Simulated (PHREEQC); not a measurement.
Arsenic or selenium liquor with copper plating or etch bath

Solution A (0.00042 mol Na2HAsO4 and 0.00087 mol NaHCO3 per kg of water) is mixed with solution B (0.011 mol/kgw CuSO4 and 0.0011 mol/kgw H3BO3) at 25 °C; shares are by mass of water, 1 kg in all. Oxygen is held at 0.21 atm. CO2 from the air is kept out. Only these solids could form: Cu(OH)2, Malachite, Brochantite, Antlerite, Cu3(AsO4)2:6w, Mirabilite, Chalcanthite, Nahcolite, Natron.

The series has 11 steps of share of solution B, from 0 to 1.

The numbers come from PHREEQC with the ion-association model, wateq4f.dat.

Question: Which solids form, in which order, and at which step of the series does each first stand?

Answer: Brochantite from share of solution B = 0.1 (pH 5.48), last present at share of solution B = 0.2; Cu3(AsO4)2:6w from share of solution B = 0.1 (pH 5.48), last present at share of solution B = 0.7; Malachite from share of solution B = 0.1 (pH 5.48), last present at share of solution B = 0.1; Antlerite from share of solution B = 0.3 (pH 4.90).

The database has no arsenate complexes of Cu.
